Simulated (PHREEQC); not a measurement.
Dissolve 2.2 mol H2SO4, 0.065 mol H3BO3 and 0.83 mol KBr per kg of water at 25 °C. Closed to the air; pH follows from the charge balance.

Computed with PHREEQC (Pitzer model, pitzer.dat).

Problem. Give the saturation index SI = log(IAP/K) of Misenite (K8H6(SO4)7), Boric_acid,s (B(OH)3), Arcanite (K2SO4), before anything precipitates. Which could form?

Solution. Misenite -4.63; Boric_acid,s -1.25; Arcanite -1.21. All of them are undersaturated. (pH -0.87.)

In brines, pH and single-ion activities rest on the MacInnes convention.

A positive SI says that a solid can form, not how fast.
